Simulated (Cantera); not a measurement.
Cantera with NASA thermochemical tables; ideal gases at 1 bar, condensed phases pure. Values are per mole of reaction as written; species without (g) are pure solids or liquids, kept so even where they would boil at 1 bar. VO: taken at fixed stoichiometry.

### Question
Between 300 and 2323 K, where is each reaction favourable under standard conditions?
- 2 VO + H2O2(g) → V2O3 + H2O(g)

### Answer
- 2 VO + H2O2(g) → V2O3 + H2O(g): ΔG° is -453 kJ at 300 K and -392 kJ at 2323 K; it stays negative (K > 1). ΔH° is -566 kJ and ΔS° -75 J/K at 2323 K.
